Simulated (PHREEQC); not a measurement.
Model water analysis in mg/L, 25 °C, pH 7.93, pe 2.1:

| constituent | mg/L |
|---|---|
| Na | 233 |
| K | 1.08 |
| Ca | 51 |
| Mg | 51 |
| Cl | 57.8 |
| S(6) as SO4 | 275 |
| Alkalinity as HCO3 | 600 |
| Sr | 0.306 |
| B | 0.579 |
| Ba | 1.42 |
| Zn | 15.5 |
| Fe(2) | 0.489 |

Valence states are taken as typed.

Model: ion-association model, phreeqc.dat, run in PHREEQC.

**Question.** The ionic strength comes out as 0.0208 mol/kgw. What activity coefficients do NaSO4-, Zn(CO3)2-2, Na+, Ca+2, MgHCO3+ get?

**Answer.** NaSO4- 0.87, Zn(CO3)2-2 0.57, Na+ 0.87, Ca+2 0.58, MgHCO3+ 0.87.

No solid was allowed to form. Saturation is exceeded, for instance for Barite, Siderite; the values hold only as long as no solid forms. The database's zinc carbonate complexes are estimates, stronger than later reviews accept.
